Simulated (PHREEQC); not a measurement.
## Metal-bearing waste water

Dissolve 0.0016 mol/kgw Pb(NO3)2 and 0.00039 mol/kgw H2SO4 at 25 °C. Closed to the air; pH follows from the charge balance.

All values are PHREEQC results (ion-association model, phreeqc.dat), not measurements.

Problem. Give the saturation index SI = log(IAP/K) of Anglesite (PbSO4), Pb(OH)2 (Pb(OH)2), before anything precipitates. Which could form?

Solution. Anglesite +1.10; Pb(OH)2 -4.84. Supersaturated: Anglesite. (pH 3.15.)
